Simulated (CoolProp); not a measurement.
A simple Rankine cycle with R1234ze(Z): condensing at 327.15 K, boiler at 2.85 MPa, turbine inlet 413.4 K, turbine efficiency 0.85, pump efficiency 0.8, no recuperator. Each further row changes one setting.

The numbers come from the reference Helmholtz-energy equation of state, Akasaka 2019 in CoolProp.

```
case                             thermal efficiency (%)  net work (kJ/kg)  heat in (kJ/kg)  turbine exit temperature (K)  volume ratio over the turbine
-------------------------------  ----------------------  ----------------  ---------------  ----------------------------  -----------------------------
as stated                                          12.7                 …              221                         333.7                           8.87
turbine inlet 433.4 K                              13.2              33.8                …                         363.3                           7.63
condensing temperature 319.15 K                       …              32.1              232                         326.9                              …
boiler pressure 1.99 MPa                           11.3              28.0              248                         360.0                           4.99
turbine efficiency 0.75                               …                 …              221                         337.2                              …
```

Q: What belongs in the gaps?

A: 
- as stated, net work (kJ/kg): 28.1
- turbine inlet 433.4 K, heat in (kJ/kg): 257
- condensing temperature 319.15 K, thermal efficiency (%): 13.8
- condensing temperature 319.15 K, volume ratio over the turbine: 11.2
- turbine efficiency 0.75, thermal efficiency (%): 11.1
- turbine efficiency 0.75, net work (kJ/kg): 24.5
- turbine efficiency 0.75, volume ratio over the turbine: 9.02
